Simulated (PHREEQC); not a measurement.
Model water analysis in mg/L, 35 °C, pH 6.08, pe 9.6:

| constituent | mg/L |
|---|---|
| Na | 0.0433 |
| K | 0.00905 |
| Ca | 0.0279 |
| Mg | 0.00291 |
| Cl | 0.00938 |
| S(6) as SO4 | 0.103 |
| Alkalinity as HCO3 | 0.0878 |
| Si as SiO2 | 0.00391 |
| Pb | 0.0177 |
| Sr | 0.00331 |
| Ba | 0.0139 |

Cl is adjusted to close the charge balance.
Valence states are taken as typed.

The numbers come from PHREEQC with the ion-association model, phreeqc.dat.

Each row changes one thing in this solution. Precipitation was switched off in this run.

```
case                                               ionic strength (mol/kgw)  CO2 (mol/kgw)  HCO3- (mol/kgw)  PbOH+ (mol/kgw)  PbCO3 (mol/kgw)  CO3-2 (mol/kgw)  SI of Pb(OH)2 (Pb(OH)2)  SI of Barite (BaSO4)
-------------------------------------------------  ------------------------  -------------  ---------------  ---------------  ---------------  ---------------  -----------------------  --------------------
as made                                                             7.14e-6        3.80e-6          2.25e-6          1.93e-9         2.15e-10         1.52e-10                    -2.74                 -3.22
Pb from 0.0177 to 0.0531 mg/L                                       7.64e-6            ___          2.24e-6          5.79e-9         6.42e-10         1.52e-10                    -2.27                 -3.22
pH from 6.08 to 6.58 at the same alkalinity                         6.56e-6            ___          1.61e-6          5.80e-9         4.64e-10         3.47e-10                    -1.76                 -3.22
temperature from 35 to 20 °C at the same typed pH                   7.14e-6        4.52e-6          2.26e-6          1.93e-9         1.63e-10         1.16e-10                    -3.25                 -3.08
```

Q: What belongs in the gaps?

A: 
- Pb from 0.0177 to 0.0531 mg/L, CO2 (mol/kgw): 3.79e-6
- pH from 6.08 to 6.58 at the same alkalinity, CO2 (mol/kgw): 8.65e-7
